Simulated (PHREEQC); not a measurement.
A made-up water analysis in mg/L, 40 °C, pH 7.4, pe 12.2:

```json
[
 {"constituent": "Na", "mg/L": "3250"},
 {"constituent": "K", "mg/L": "669"},
 {"constituent": "Ca", "mg/L": "245"},
 {"constituent": "Mg", "mg/L": "13.7"},
 {"constituent": "Cl", "mg/L": "5580"},
 {"constituent": "S(6) as SO4", "mg/L": "1040"},
 {"constituent": "Alkalinity as HCO3", "mg/L": "0.48"},
 {"constituent": "O(0) (dissolved oxygen)", "mg/L": "6.84"},
 {"constituent": "Pb", "mg/L": "8.63"},
 {"constituent": "Ba", "mg/L": "2.75"},
 {"constituent": "Cd", "mg/L": "8.43"}
]
```

Valence states are taken as typed.

The numbers come from PHREEQC with the ion-association model, phreeqc.dat.

- ionic strength = 0.187 mol/kgw
- activity of water = 0.994
- specific conductance = 23700 µS/cm
- density = 1.000 g/cm³
- charge-balance error = -2.0 %

```json
[
 {"species": "Cl-", "molality": "0.159", "activity": "0.114", "log γ": "-0.146"},
 {"species": "Na+", "molality": "0.141", "activity": "0.105", "log γ": "-0.128"},
 {"species": "K+", "molality": "0.0170", "activity": "0.0120", "log γ": "-0.148"},
 {"species": "SO4-2", "molality": "0.00794", "activity": "0.00231", "log γ": "-0.536"},
 {"species": "Ca+2", "molality": "0.00543", "activity": "0.00172", "log γ": "-0.498"},
 {"species": "NaSO4-", "molality": "0.00179", "activity": "0.00133", "log γ": "-0.128"}
]
```

Precipitation was switched off in this run. Saturation is exceeded, for instance for Pb(OH)2, Barite; the values hold only as long as no solid forms. Species that the database lacks are ignored. At this temperature some constants are extrapolated from 25 °C, and those without enthalpy data are left unchanged.
